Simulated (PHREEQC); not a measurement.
Solution A (0.0011 mol/kgw NaAsO2, 0.00079 mol/kgw HCl and 0.016 mol/kgw CaCl2) is mixed with solution B (0.034 mol Na3PO4 and 0.0041 mol NH4F per kg of water) at 20 °C; shares are by mass of water, 1 kg in all. No oxygen is let in. CO2 from the air is kept out. The run lets Fluorite, Portlandite, Hydroxyapatite, Fluorapatite, Arsenolite, Halite precipitate or redissolve, and no other solid.

The numbers come from PHREEQC with the ion-association model, wateq4f.dat.

```csv
share of solution B,pH,Hydroxyapatite (mol),Fluorapatite (mol),P in solution (mol/kgw)
0,8.73,0,0,0
0.1,6.01,?,0.000410,?
0.2,6.20,0.00126,0.000820,0.000554
0.3,10.68,0.00125,0.000987,0.00348
0.4,11.44,?,0.000207,0.00784
0.5,11.66,?,0,0.0122
0.6,11.78,0.00128,0,0.0166
0.7,?,0.000958,0,0.0209
0.8,11.91,0.000638,0,?
0.9,11.95,0.000318,0,0.0296
1,11.99,0,0,0.0340
```

Question: Complete the blanks.

Answer: 
- 0.1, Hydroxyapatite (mol): 0.000655
- 0.1, P in solution (mol/kgw): 0.000205
- 0.4, Hydroxyapatite (mol): 0.00171
- 0.5, Hydroxyapatite (mol): 0.00160
- 0.7, pH: 11.86
- 0.8, P in solution (mol/kgw): 0.0253

Complexes and solids missing from the database can't appear. H3PO4, which wateq4f.dat lacks, is added to it with the constant of phreeqc.dat.
